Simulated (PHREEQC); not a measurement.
Part of a PHREEQC output (ion-association model, wateq4f.dat) (species under 1e-09 mol/kgw left out):

```
Initial solution 1.

-----------------------------Solution composition------------------------------

	Elements           Molality       Moles

	N(-3)             2.400e-02   2.400e-02
	S(-2)             2.400e-02   2.400e-02

----------------------------Description of solution----------------------------

                                       pH  =   8.090      Charge balance
                                       pe  =   4.000
                        Activity of water  =   0.999
                 Ionic strength (mol/kgw)  =   2.263e-02
                       Mass of water (kg)  =   1.000e+00
                 Total alkalinity (eq/kg)  =   2.400e-02
                       Temperature (°C)  =  25.00
                  Electrical balance (eq)  =  -1.137e-11
 Percent error, 100*(Cat-|An|)/(Cat+|An|)  =  -0.00
                               Iterations  =   5
                                  Total H  = 1.111324e+02
                                  Total O  = 5.550622e+01

----------------------------Distribution of species----------------------------

                                               Log       Log       Log    mole V
   Species          Molality    Activity  Molality  Activity     Gamma  cm³/mol

   OH-             1.432e-06   1.232e-06    -5.844    -5.909    -0.065     (0)
   H+              9.177e-09   8.121e-09    -8.037    -8.090    -0.053      0.00
   H2O             5.551e+01   9.992e-01     1.744    -0.000     0.000     18.07
N(-3)         2.400e-02
   NH4+            2.263e-02   1.956e-02    -1.645    -1.709    -0.063     (0)
   NH3             1.373e-03   1.373e-03    -2.862    -2.862     0.000     (0)
S(-2)         2.400e-02
   HS-             2.262e-02   1.946e-02    -1.645    -1.711    -0.065     (0)
   H2S             1.375e-03   1.382e-03    -2.862    -2.860     0.002     (0)
   S-2             5.101e-07   2.895e-07    -6.292    -6.538    -0.246     (0)

------------------------------Saturation indices-------------------------------

  Phase               SI** log IAP   log K(298 K,   1 atm)

  H2(g)           -24.18    -27.33   -3.15  H2
  H2O(g)           -1.51     -0.00    1.51  H2O
  H2S(g)           -1.86     -2.86   -1.00  H2S
  NH3(g)           -4.63     -2.86    1.77  NH3
  O2(g)           -34.83    -37.72   -2.89  O2
  Sulfur           16.49      1.46  -15.03  S

**For a gas, SI = log10(fugacity). Fugacity = pressure * phi / 1 atm.
  For ideal gases, phi = 1.
```

Question: What share of the N does its main species hold, and what mean charge does dissolved N carry?

Answer: NH4+ holds 94 % of the N; over all its species the charge per N is 0.94.

This is a speciation only: nothing precipitates in the calculation. The polysulfide entries of wateq4f.dat were taken out for this run. Rows of some solids may be left out of the saturation table. The pe isn't typed and stays at its default of 4, so the indices of metals, sulfur and redox gases mean little.
